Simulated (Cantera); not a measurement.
Charge: 1 mol SiH₄, 0.76 mol C₃H₈, 340 mol H₂.

Method: chemical equilibrium by Gibbs-energy minimisation in Cantera with the NASA 1993 tables (ideal gas, pure condensed phases). Candidate condensed phases: C, C₆H₆, C₇H₈, C₈H₁₈, Si, SiC; 87 gas species. Kinetics and transport are ignored.

What condenses at these points (T in K, P in Pa): (1875, 1300); (2275, 560); (2275, 100000); (1875, 560); (2175, 3200); (1725, 7500); (2125, 240)?


```
T (K)  P in Pa  condensed phases  Si condensed (%)
-----  -------  ----------------  ----------------
1875      1300           C + SiC              99.0
2275       560          gas only               0.0
2275    100000               SiC              89.4
1875       560           C + SiC              97.8
2175      3200           C + SiC              59.0
1725      7500           C + SiC             100.0
2125       240                 C               0.0
```
